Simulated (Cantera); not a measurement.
**Reactions in the system H-N-O-V**

Source: NASA polynomial tables (part measured, part estimated), evaluated in Cantera. Values are per mole of reaction as written; species without (g) are pure solids or liquids, kept so even where they would boil at 1 bar. VO: taken at fixed stoichiometry.

3 H2(g) + 2 VO + N2O(g) → 2 NH3(g) + V2O3

```tsv
T (K)	ΔH° (kJ)	ΔS° (J/K)	ΔG° (kJ)	log10 K
300	-528.8	-206.7	-466.8	81.27
1348	-551.4	-244.5	-221.8	8.59
1398	-551.9	-244.9	-209.6	7.83
1448	-552.3	-245.2	-197.3	7.12
1498	-552.8	-245.5	-185.0	6.45
1548	-553.1	-245.7	-172.8	5.83
1598	-553.5	-246.0	-160.5	5.25
1648	-553.8	-246.2	-148.2	4.70
1698	-554.1	-246.3	-135.8	4.18
1748	-554.4	-246.5	-123.5	3.69
1798	-554.6	-246.6	-111.2	3.23
```
